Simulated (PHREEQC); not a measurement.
PHREEQC input (ion-association model, phreeqc.dat):

```
SOLUTION 1
  temp 60
  units mol/kgw
  pH 7 charge
  N(5) 0.042
  Cu(2) 0.021
  Cl 0.00021
  Na 0.00021
END
```

Output:

```
Initial solution 1.

-----------------------------Solution composition------------------------------

	Elements           Molality       Moles

	Cl                2.100e-04   2.100e-04
	Cu(2)             2.100e-02   2.100e-02
	N(5)              4.200e-02   4.200e-02
	Na                2.100e-04   2.100e-04

----------------------------Description of solution----------------------------

                                       pH  =   4.157      Charge balance
                                       pe  =   4.000
    Specific Conductance (µS/cm,  60°C)  = 8131
                        Density (g/cm³)  =   0.98632
                               Volume (L)  =   1.01788
                        Activity of water  =   0.999
                 Ionic strength (mol/kgw)  =   6.313e-02
                       Mass of water (kg)  =   1.000e+00
                 Total alkalinity (eq/kg)  =   5.573e-18
                       Temperature (°C)  =  60.00
                  Electrical balance (eq)  =   1.968e-14
 Percent error, 100*(Cat-|An|)/(Cat+|An|)  =   0.00
                               Iterations  =   7
                                  Total H  = 1.110126e+02
                                  Total O  = 5.563230e+01

----------------------------Distribution of species----------------------------

                                               Log       Log       Log    mole V
   Species          Molality    Activity  Molality  Activity     Gamma  cm³/mol

   H+              8.348e-05   6.974e-05    -4.078    -4.157    -0.078      0.00
   OH-             1.765e-09   1.383e-09    -8.753    -8.859    -0.106     -3.60
   H2O             5.551e+01   9.989e-01     1.744    -0.000     0.000     18.32
Cl            2.100e-04
   Cl-             1.888e-04   1.486e-04    -3.724    -3.828    -0.104     18.34
   CuCl+           2.119e-05   1.673e-05    -4.674    -4.777    -0.103     -5.06
   CuCl2           1.846e-09   1.873e-09    -8.734    -8.728     0.006     58.02
   CuCl3-          2.179e-15   1.720e-15   -14.662   -14.764    -0.103     (0)
   CuCl4-2         6.439e-21   2.645e-21   -20.191   -20.578    -0.386     (0)
Cu(2)         2.100e-02
   Cu+2            2.090e-02   9.022e-03    -1.680    -2.045    -0.365    -26.71
   Cu2(OH)2+2      4.088e-05   1.638e-05    -4.388    -4.786    -0.397     (0)
   CuCl+           2.119e-05   1.673e-05    -4.674    -4.777    -0.103     -5.06
   CuOH+           1.637e-06   1.292e-06    -5.786    -5.889    -0.103     (0)
   Cu(OH)2         3.812e-08   3.867e-08    -7.419    -7.413     0.006     (0)
   CuCl2           1.846e-09   1.873e-09    -8.734    -8.728     0.006     58.02
   CuCl3-          2.179e-15   1.720e-15   -14.662   -14.764    -0.103     (0)
   Cu(OH)3-        4.195e-17   3.338e-17   -16.377   -16.477    -0.099     (0)
   CuCl4-2         6.439e-21   2.645e-21   -20.191   -20.578    -0.386     (0)
   Cu(OH)4-2       2.380e-25   9.540e-26   -24.623   -25.020    -0.397     (0)
H(0)          4.968e-20
   H2              2.484e-20   2.521e-20   -19.605   -19.598     0.006     28.58
N(5)          4.200e-02
   NO3-            4.200e-02   3.264e-02    -1.377    -1.486    -0.110     31.84
Na            2.100e-04
   Na+             2.100e-04   1.680e-04    -3.678    -3.775    -0.097      0.01
   NaOH            2.289e-23   2.323e-23   -22.640   -22.634     0.006     (0)
O(0)          0.000e+00
   O2              0.000e+00   0.000e+00   -43.082   -43.075     0.006     32.38

------------------------------Saturation indices-------------------------------

  Phase               SI** log IAP   log K(333 K,   1 atm)

  H2(g)           -16.46    -19.60   -3.14  H2
  H2O(g)           -0.71     -0.00    0.71  H2O
  Halite           -9.20     -7.60    1.60  NaCl
  O2(g)           -40.01    -43.08   -3.06  O2

**For a gas, SI = log10(fugacity). Fugacity = pressure * phi / 1 atm.
  For ideal gases, phi = 1.
```

This is a speciation only: nothing precipitates in the calculation. At this temperature some constants are extrapolated from 25 °C, and those without enthalpy data are left unchanged. Rows of some solids may be left out of the saturation table. The pe isn't typed and stays at its default of 4, so the indices of metals, sulfur and redox gases mean little. Solids whose constants lack an enthalpy keep their 25 °C log K in the table.
